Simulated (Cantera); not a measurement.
A perfectly stirred reactor is fed with 0.467 % C2H4, 0.238 % O2, 99.3 % N2, at 1.01 bar; it is held at 1325 K, and followed from long to short residence time.

Cantera simulation using GRI-Mech 3.0 (53 species, 325 reactions); the numbers are that mechanism's predictions, not measurements. GRI-Mech 3.0 was tuned for natural gas; its chemistry of ethylene as a main component is partial and can be far from experiment. GRI-Mech 3.0 stops at C3 and has no aromatics, soot or wall deposition, so with more carbon than oxygen in the feed, carbon stays in small species such as C2H2 where larger ones or solid carbon would form.

Problem. Predict: x(C2H4) at τ = 3.50 s; x(O2) at τ = 3.50 s; x(CH2CO) at τ = 3.50 s; x(C2H6) at τ = 3.50 s; x(C2H4) at τ = 0.100 s; x(O2) at τ = 0.100 s; x(CH2CO) at τ = 0.100 s; x(C2H6) at τ = 0.100 s.

Solution. 
```
Quantity                    Value
-----------------------  --------
x(C2H4) at τ = 3.50 s    0.000127
x(O2) at τ = 3.50 s       8.81e-5
x(CH2CO) at τ = 3.50 s    6.06e-6
x(C2H6) at τ = 3.50 s     2.01e-6
x(C2H4) at τ = 0.100 s   0.000576
x(O2) at τ = 0.100 s     0.000366
x(CH2CO) at τ = 0.100 s   1.87e-5
x(C2H6) at τ = 0.100 s    6.88e-6
```
